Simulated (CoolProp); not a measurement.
A single-stage vapour-compression cycle with the fluid: evaporating at 302.15 K (dew point), condensing at 366.15 K (bubble point), superheat 5 K, subcooling 0 K, compressor efficiency 0.7, no pressure losses. The same conditions are run with several fluids, on thermodynamics alone (safety and materials aside).

Values from CoolProp's reference Helmholtz-energy equation of state of each fluid (R1234ze(Z): Akasaka 2019; n-butane: Bücker 2006; vinyl chloride: Thol 2022; chloromethane (R40): Thol 2014; c-C4F8 (RC318): Platzer 1990; tetrahydrofuran: Fiedler 2023). The equations of Platzer and Polt are older, rougher fits.

| fluid | cooling COP | pressure ratio | discharge temperature (K) | refrigerating effect (kJ/kg) | volumetric capacity (kJ/m³) |
|---|---|---|---|---|---|
| R1234ze(Z) | 2.28 | 5.70 | 381.2 | 119 | 1160 |
| n-butane | 2.15 | 4.83 | 371.4 | 194 | 1320 |
| vinyl chloride | 2.48 | 4.55 | 413.9 | 218 | 2570 |
| chloromethane (R40) | 2.43 | 4.39 | 440.0 | 261 | 3740 |
| c-C4F8 (RC318) | 1.18 | 5.01 | 366.2 | 27.4 | 848 |
| tetrahydrofuran | 2.74 | 8.80 | 402.9 | 329 | 241 |

The compression ends wet for: c-C4F8 (RC318).
